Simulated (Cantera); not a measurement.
A Cantera script and its output.

```python
import numpy as np
import cantera as ct

gas = ct.Solution("gri30.yaml")
gas.TPX = 1275, 101325, {'C2H6': 0.0067, 'O2': 0.0029, 'N2': 1}
inlet = ct.Reservoir(gas, clone=True)

reactor = ct.IdealGasConstPressureReactor(gas, energy="off", clone=False)
exhaust = ct.Reservoir(gas, clone=True)
tau = [0.77, 0.4, 0.21, 0.11, 0.056, 0.029, 0.015, 0.0077, 0.004, 0.0021][0]
for a, b in ((inlet, reactor), (reactor, exhaust)):
    ct.MassFlowController(a, b, mdot=lambda t: reactor.mass / tau)
net = ct.ReactorNet([reactor])
show = ['C2H6', 'O2', 'CH2CO', 'N2O', 'OH']

rows = []
print(f"{'tau/s':>10s}{'T/K':>9s}" + "".join(f"{s:>11s}" for s in show))
for tau in [0.77, 0.4, 0.21, 0.11, 0.056, 0.029, 0.015, 0.0077, 0.004, 0.0021]:
    net.initial_time = 0.0
    net.advance(30 * tau)
    before = gas.X
    net.advance(40 * tau)
    drift = np.max(np.abs(gas.X - before) / (gas.X + 1e-9))
    rows.append([gas.T, *gas[show].X, drift])
    print(f"{tau:10.3e}{gas.T:9.1f}" + "".join(f"{x:11.3e}" for x in gas[show].X))
```

Result:

```
     tau/s      T/K       C2H6         O2      CH2CO        N2O         OH
 7.700e-01   1275.0  8.501e-05  2.330e-04  2.348e-05  5.385e-10  1.147e-08
 4.000e-01   1275.0  1.258e-04  3.137e-04  3.107e-05  6.639e-10  1.842e-08
 2.100e-01   1275.0  1.881e-04  4.193e-04  4.075e-05  7.990e-10  2.968e-08
 1.100e-01   1275.0  2.869e-04  5.601e-04  5.323e-05  9.347e-10  4.817e-08
 5.600e-02   1275.0  4.543e-04  7.580e-04  6.968e-05  1.052e-09  7.950e-08
 2.900e-02   1275.0  7.235e-04  1.022e-03  8.851e-05  1.105e-09  1.266e-07
 1.500e-02   1275.0  1.170e-03  1.382e-03  1.060e-04  1.051e-09  1.898e-07
 7.700e-03   1275.0  1.921e-03  1.848e-03  1.094e-04  8.557e-10  2.505e-07
 4.000e-03   1275.0  3.070e-03  2.323e-03  8.019e-05  5.614e-10  2.620e-07
 2.100e-03   1275.0  4.430e-03  2.645e-03  3.471e-05  2.959e-10  2.152e-07
```

Cantera simulation using GRI-Mech 3.0 (53 species, 325 reactions); the numbers are that mechanism's predictions, not measurements. GRI-Mech 3.0 stops at C3 and has no aromatics, soot or wall deposition, so with more carbon than oxygen in the feed, carbon stays in small species such as C2H2 where larger ones or solid carbon would form.
